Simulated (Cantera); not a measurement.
# Premixed flame

A freely propagating, adiabatic, planar premixed flame of 8.20 % C₂H₆, 19.1 % O₂, 72.7 % N₂, unburnt at 425 K and 100.0 Torr; mixture-averaged transport, grid criteria slope 0.08 and curve 0.16, no radiation.

Cantera simulation using GRI-Mech 3.0 (53 species, 325 reactions); the numbers are that mechanism's predictions, not measurements. Burning velocities carry a grid error of a few per cent, more on coarse grids.

| z (mm) | T (K) | u (m/s) | x C₂H₆ | x O₂ | x CH₂ | x CO₂ | x H₂ | x C₂H₂ |
|---|---|---|---|---|---|---|---|---|
| -9.11 | 425 | 0.556 | 0.0817 | 0.190 | <1e-8 | 1.95e-7 | 0.00346 | 8.62e-8 |
| -6.07 | 428 | 0.562 | 0.0812 | 0.189 | <1e-8 | 3.19e-6 | 0.00923 | 1.30e-6 |
| -4.55 | 440 | 0.583 | 0.0805 | 0.187 | <1e-8 | 2.78e-5 | 0.0167 | 1.04e-5 |
| -3.04 | 531 | 0.716 | 0.0769 | 0.177 | <1e-8 | 0.000366 | 0.0309 | 0.000123 |
| -1.52 | 978 | 1.38 | 0.0513 | 0.130 | 1.22e-7 | 0.00408 | 0.0518 | 0.00124 |
| -0.759 | 1359 | 1.98 | 0.0211 | 0.0853 | 6.34e-6 | 0.00972 | 0.0621 | 0.00295 |
| 0 | 1693 | 2.53 | 0.00157 | 0.0398 | 6.73e-5 | 0.0182 | 0.0673 | 0.00503 |
| 0.759 | 1868 | 2.81 | 1.34e-5 | 0.0140 | 7.09e-5 | 0.0265 | 0.0665 | 0.00341 |
| 1.52 | 1932 | 2.90 | 1.57e-7 | 0.00443 | 2.88e-5 | 0.0329 | 0.0660 | 0.00145 |
| 3.04 | 1962 | 2.94 | <1e-8 | 0.000556 | 3.95e-6 | 0.0398 | 0.0677 | 0.000276 |
| 6.07 | 1971 | 2.95 | <1e-8 | 0.000136 | 1.92e-7 | 0.0439 | 0.0696 | 1.62e-5 |
| 12.1 | 1976 | 2.95 | <1e-8 | 0.000115 | <1e-8 | 0.0447 | 0.0702 | 1.20e-7 |
| 24.3 | 1982 | 2.96 | <1e-8 | 9.63e-5 | <1e-8 | 0.0446 | 0.0704 | <1e-8 |
x: mole fraction of selected species; z is measured from the peak of heat release.

The laminar burning velocity comes out as 55.4 cm/s and the thermal thickness comes out as 3.04 mm. The peak x(CH₂) is 8.46e-5, the peak x(H₂) is 0.0708 and the peak x(C₂H₂) comes out as 0.00506. The grid points comes out as 144.
